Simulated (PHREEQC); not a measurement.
Synthetic water in mg/kgw, 29 °C, pH 7.07, pe 11.4: Na 1490; K 610; Ca 2.17; Mg 103; Cl 3130; S(6) as SO4 111; Alkalinity as HCO3 6.01; Sr 26.8; Li 0.159; Ba 2.75; Br 12.6.

Valence states are taken as typed.

Model: ion-association model, wateq4f.dat, run in PHREEQC.

| quantity | before | after |
|---|---|---|
| SO4-2 (mol/kgw) | 0.000863 | 0.00156 |
| MgSO4 (mol/kgw) | 0.000138 | 0.000322 |
| NaSO4- (mol/kgw) | 0.000107 | 0.000305 |
| KSO4- (mol/kgw) | 3.69e-5 | 0.000103 |
| SI of Celestite (SrSO4) | -0.77 | -0.41 |
| SI of Barite (BaSO4) | +1.28 | +1.63 |

Problem. Name the change that produced these shifts.
(A) Mg from 103 to 309 mg/kgw
(B) Ba from 2.75 to 8.25 mg/kgw
(C) all concentrations times 2 at the same typed pH
(D) pH from 7.07 to 6.77 at the same alkalinity

Solution. C, all concentrations times 2 at the same typed pH

No solid was allowed to form. Some of these states are supersaturated (in Barite, for instance).
